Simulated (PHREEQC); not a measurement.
**Arsenic or selenium liquor**

Make-up at 79 °C: 0.0016 mol NaAsO2, 0.015 mol H3PO4 and 0.0052 mol ZnSO4 per kg of water. It is in equilibrium with CO2 at log p = 0 (atm). Otherwise closed; pH follows from the charge balance.

All values are PHREEQC results (ion-association model, wateq4f.dat), not measurements.

This is a speciation only: nothing precipitates in the calculation.

Task: What pH does the model give?

Result: pH 2.41.

Task: In which forms is Zn present?

Result: Zn+2 82 %, ZnSO4 18 % of the Zn.

H3PO4, which wateq4f.dat lacks, is added to it with the constant of phreeqc.dat. At this temperature some constants are extrapolated from 25 °C, and those without enthalpy data are left unchanged. The database has no phosphate complexes of Zn.
